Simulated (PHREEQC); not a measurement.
0.019 mol of Quartz (SiO2) reacts with 1 kg of water holding 1.5 mmol/kgw NaCl at 25 °C by the database's rate law, with 3.5 m² per mol, salt factor 3.2. O2 is buffered at 0.21 atm. CO2 is held at log p = -2.5 (atm). Precipitation was switched off in this run.

Computed with PHREEQC (ion-association model, phreeqc.dat).

```csv
time (s),pH,dissolved Si (mol/kgw),SI of Quartz
40000,5.16,1.73e-10,-5.78
63400,5.16,2.74e-10,-5.58
100000,5.16,4.32e-10,-5.38
159000,5.16,6.88e-10,-5.18
252000,5.16,1.09e-9,-4.98
400000,5.16,1.73e-9,-4.78
634000,5.16,2.74e-9,-4.58
1000000,5.16,4.32e-9,-4.38
1590000,5.16,6.88e-9,-4.18
2520000,5.16,1.09e-8,-3.98
4000000,5.16,1.73e-8,-3.78
6340000,5.16,2.74e-8,-3.58
1.00e7,5.16,4.32e-8,-3.38
1.59e7,5.16,6.87e-8,-3.18
2.52e7,5.16,1.09e-7,-2.98
4.00e7,5.16,1.73e-7,-2.78
```
